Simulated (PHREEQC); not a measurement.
Hard or scaling water: an equilibrium model

Consider water at 25 °C with 0.0014 mol SrCl2, 0.24 mol Na2SO4 and 6.1e-05 mol H4SiO4 per kg of water. Closed to the air; pH follows from the charge balance.

Model: Pitzer model, pitzer.dat, run in PHREEQC.

- pH: 7.14
- ionic strength: 0.724 mol/kgw
- activity of water: 0.990
- density: 1.027 g/cm³
- osmotic coefficient: 0.736

| species | molality | activity | log γ |
|---|---|---|---|
| Na+ | 0.480 | 0.277 | -0.239 |
| SO4-2 | 0.240 | 0.0295 | -0.910 |
| Cl- | 0.00280 | 0.00175 | -0.205 |
| Sr+2 | 0.00140 | 0.000111 | -1.101 |
| H4SiO4 | 6.08e-5 | 6.16e-5 | 0.006 |
| HSO4- | 3.27e-7 | 2.03e-7 | -0.207 |
| H3SiO4- | 2.42e-7 | 1.26e-7 | -0.284 |
| OH- | 2.27e-7 | 1.39e-7 | -0.214 |
| H+ | 1.41e-7 | 7.22e-8 | -0.292 |

This is a speciation only: nothing precipitates in the calculation. The solution is supersaturated, for example in Celestite, so a real one may precipitate; this is no full list. Complexes and solids missing from the database can't appear.
